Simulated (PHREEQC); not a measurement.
Part of a PHREEQC output (ion-association model, phreeqc.dat) (species under 1e-09 mol/kgw left out):

```
Initial solution 1.

-----------------------------Solution composition------------------------------

	Elements           Molality       Moles

	Ca                2.000e-01   2.000e-01
	Cl                4.007e-01   4.007e-01
	K                 6.500e-04   6.500e-04
	Na                7.600e-02   7.600e-02
	P                 3.800e-02   3.800e-02

----------------------------Description of solution----------------------------

                                       pH  =   7.391      Charge balance
                                       pe  =   4.000
    Specific Conductance (µS/cm,  25°C)  = 33880
                        Density (g/cm³)  =   1.01978
                               Volume (L)  =   1.00771
                        Activity of water  =   0.988
                 Ionic strength (mol/kgw)  =   5.934e-01
                       Mass of water (kg)  =   1.000e+00
                 Total alkalinity (eq/kg)  =   3.800e-02
                       Temperature (°C)  =  25.00
                  Electrical balance (eq)  =   3.978e-15
 Percent error, 100*(Cat-|An|)/(Cat+|An|)  =   0.00
                               Iterations  =  11
                                  Total H  = 1.110504e+02
                                  Total O  = 5.565822e+01

----------------------------Distribution of species----------------------------

                                               Log       Log       Log    mole V
   Species          Molality    Activity  Molality  Activity     Gamma  cm³/mol

   OH-             3.978e-07   2.462e-07    -6.400    -6.609    -0.208     -2.77
   H+              5.354e-08   4.063e-08    -7.271    -7.391    -0.120      0.00
   H2O             5.551e+01   9.884e-01     1.744    -0.005     0.000     18.07
Ca            2.000e-01
   Ca+2            1.697e-01   4.305e-02    -0.770    -1.366    -0.596    -16.76
   CaHPO4          2.633e-02   3.018e-02    -1.580    -1.520     0.059     (0)
   CaPO4-          2.576e-03   1.758e-03    -2.589    -2.755    -0.166     (0)
   CaH2PO4+        1.351e-03   9.217e-04    -2.869    -3.035    -0.166     (0)
   CaOH+           2.350e-07   1.738e-07    -6.629    -6.760    -0.131     (0)
Cl            4.007e-01
   Cl-             4.007e-01   2.559e-01    -0.397    -0.592    -0.195     18.75
K             6.500e-04
   K+              6.485e-04   4.097e-04    -3.188    -3.388    -0.199      9.62
   KHPO4-          1.497e-06   1.022e-06    -5.825    -5.991    -0.166     39.48
Na            7.600e-02
   Na+             7.580e-02   5.433e-02    -1.120    -1.265    -0.145     -0.56
   NaHPO4-         1.985e-04   1.355e-04    -3.702    -3.868    -0.166     75.71
P             3.800e-02
   CaHPO4          2.633e-02   3.018e-02    -1.580    -1.520     0.059     (0)
   HPO4-2          6.318e-03   1.279e-03    -2.199    -2.893    -0.694      9.50
   CaPO4-          2.576e-03   1.758e-03    -2.589    -2.755    -0.166     (0)
   CaH2PO4+        1.351e-03   9.217e-04    -2.869    -3.035    -0.166     (0)
   H2PO4-          1.226e-03   8.368e-04    -2.911    -3.077    -0.166     34.58
   NaHPO4-         1.985e-04   1.355e-04    -3.702    -3.868    -0.166     75.71
   KHPO4-          1.497e-06   1.022e-06    -5.825    -5.991    -0.166     39.48
   PO4-3           8.114e-07   1.419e-08    -6.091    -7.848    -1.757    -17.56
   H3PO4           4.367e-09   5.006e-09    -8.360    -8.301     0.059     47.41

------------------------------Saturation indices-------------------------------

  Phase               SI** log IAP   log K(298 K,   1 atm)

  H2(g)           -22.83    -25.93   -3.10  H2
  H2O(g)           -1.51     -0.01    1.50  H2O
  Halite           -3.43     -1.86    1.57  NaCl
  Hydroxyapatite   17.47     14.05   -3.42  Ca5(PO4)3OH
  O2(g)           -37.63    -40.53   -2.89  O2
  Sylvite          -4.88     -3.98    0.90  KCl

**For a gas, SI = log10(fugacity). Fugacity = pressure * phi / 1 atm.
  For ideal gases, phi = 1.
```

**Question.** What share of the Ca does its main species hold, and what mean charge does dissolved Ca carry?

**Answer.** Ca+2 holds 85 % of the Ca; over all its species the charge per Ca is 1.69.

This is a speciation only: nothing precipitates in the calculation. Examples of supersaturated solids here: Hydroxyapatite. Others may be too. Rows of some solids may be left out of the saturation table. The pe isn't typed and stays at its default of 4, so the indices of metals, sulfur and redox gases mean little.
